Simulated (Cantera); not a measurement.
Feed: 1 mol CHF3, 0.027 mol Si, 6.2 mol H2, at 850 K and 0.0255 Torr.

These are equilibrium values from Cantera (NASA tables, ideal gas, pure condensed phases), not measurements of a reactor. Candidate condensed phases: C, C6H6, C7H8, C8H18, Si, SiC; 113 gas species. Rates play no part.

Base state: H2 0.643, HF 0.354, SiF4 0.00330 (mole fractions); condensed: C(graphite).

What changes in the equilibrium state with this change: H2 from 6.2 to 0.38 mol?


| species | before | after |
|---|---|---|
| HF | 0.354 | 0.850 |
| CF4 | <1e-9 | 0.137 |
| SiF4 | 0.00330 | 0.0130 |
| H2 | 0.643 | <1e-9 |
| C(graphite), mol | 1.000 | 0.717 |
Condensed phases not in the tables: fluorocarbon polymer. Gases not in the tables: C2F6 and larger saturated fluorocarbons.
